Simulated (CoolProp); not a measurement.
A single-stage vapour-compression cycle with the fluid: evaporating at 293.15 K (dew point), condensing at 362.15 K (bubble point), superheat 8 K, subcooling 0 K, compressor efficiency 0.9, no pressure losses. The same conditions are run with several fluids, on thermodynamics alone (safety and materials aside).

Computed with CoolProp (reference Helmholtz-energy equation of state of each fluid (n-pentane: Thol 2019; isobutane: Bücker 2006; R227EA: Lemmon 2016; n-hexane: Thol 2019; R245fa: Akasaka 2015; R1234ze(Z): Akasaka 2019)).

```json
[
 {"fluid": "n-pentane", "cooling COP": "2.64", "pressure ratio": "8.12", "discharge temperature (K)": "362.1", "refrigerating effect (kJ/kg)": "213", "volumetric capacity (kJ/m³)": "357"},
 {"fluid": "isobutane", "cooling COP": "2.26", "pressure ratio": "5.33", "discharge temperature (K)": "362.5", "refrigerating effect (kJ/kg)": "164", "volumetric capacity (kJ/m³)": "1250"},
 {"fluid": "R227EA", "cooling COP": "1.28", "pressure ratio": "?", "discharge temperature (K)": "362.1", "refrigerating effect (kJ/kg)": "29.5", "volumetric capacity (kJ/m³)": "876"},
 {"fluid": "n-hexane", "cooling COP": "2.69", "pressure ratio": "11.4", "discharge temperature (K)": "362.1", "refrigerating effect (kJ/kg)": "?", "volumetric capacity (kJ/m³)": "122"},
 {"fluid": "R245fa", "cooling COP": "2.49", "pressure ratio": "7.98", "discharge temperature (K)": "362.2", "refrigerating effect (kJ/kg)": "104", "volumetric capacity (kJ/m³)": "718"},
 {"fluid": "R1234ze(Z)", "cooling COP": "?", "pressure ratio": "?", "discharge temperature (K)": "371.4", "refrigerating effect (kJ/kg)": "121", "volumetric capacity (kJ/m³)": "872"}
]
```

Problem. Fill in the missing entries.

Solution. 
- R227EA, pressure ratio: 5.78
- n-hexane, refrigerating effect (kJ/kg): 217
- R1234ze(Z), cooling COP: 2.62
- R1234ze(Z), pressure ratio: 7.12

The compression ends wet for: n-pentane; R227EA; n-hexane.
